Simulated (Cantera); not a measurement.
## Equilibrium for silicon etching in halogen gases: Si + HBr

Charge: 1 mol Si, a varied amount of HBr, at 1275 K and 1.00 Torr.

Equilibrium computed with Cantera from the NASA thermochemical tables; the gas is ideal and each condensed phase is pure. Candidate condensed phases: Br2, Si; 19 gas species. The tables' values for SiBr3 are old estimates; treat these amounts as uncertain. Rates play no part.

```json
[
 {"n(HBr) (mol)": "2", "x HBr": "0.259", "x H2": "0.383", "x SiBr2": "0.324", "x SiBr4": "0.0199", "x SiBr3": "0.0117", "x Br": "0.00230", "n Si(s)": "0.305"},
 {"n(HBr) (mol)": "2.5", "x HBr": "0.259", "x H2": "0.383", "x SiBr2": "0.324", "x SiBr4": "0.0199", "x SiBr3": "0.0117", "x Br": "0.00230", "n Si(s)": "0.132"},
 {"n(HBr) (mol)": "3.1", "x HBr": "0.299", "x H2": "0.366", "x SiBr2": "0.294", "x SiBr4": "0.0253", "x SiBr3": "0.0126", "x Br": "0.00273", "n Si(s)": "0"},
 {"n(HBr) (mol)": "3.9", "x HBr": "0.411", "x H2": "0.317", "x SiBr2": "0.214", "x SiBr4": "0.0401", "x SiBr3": "0.0135", "x Br": "0.00403", "n Si(s)": "0"},
 {"n(HBr) (mol)": "4.8", "x HBr": "0.498", "x H2": "0.278", "x SiBr2": "0.157", "x SiBr4": "0.0492", "x SiBr3": "0.0128", "x Br": "0.00521", "n Si(s)": "0"},
 {"n(HBr) (mol)": "6", "x HBr": "0.578", "x H2": "0.239", "x SiBr2": "0.110", "x SiBr4": "0.0541", "x SiBr3": "0.0113", "x Br": "0.00652", "n Si(s)": "0"},
 {"n(HBr) (mol)": "7.5", "x HBr": "0.647", "x H2": "0.204", "x SiBr2": "0.0761", "x SiBr4": "0.0548", "x SiBr3": "0.00945", "x Br": "0.00789", "n Si(s)": "0"},
 {"n(HBr) (mol)": "9.3", "x HBr": "0.703", "x H2": "0.174", "x SiBr2": "0.0526", "x SiBr4": "0.0525", "x SiBr3": "0.00769", "x Br": "0.00930", "n Si(s)": "0"},
 {"n(HBr) (mol)": "12", "x HBr": "0.759", "x H2": "0.143", "x SiBr2": "0.0335", "x SiBr4": "0.0475", "x SiBr3": "0.00584", "x Br": "0.0111", "n Si(s)": "0"}
]
```
x: gas mole fraction; n: condensed amount in mol.

From 2 mol HBr to 2.5 mol HBr the condensed part is Si(s). From 3.1 mol HBr to 12 mol HBr nothing is condensed. The main Si-bearing gas is SiBr2 at 2 mol HBr and SiBr4 at 12 mol HBr.
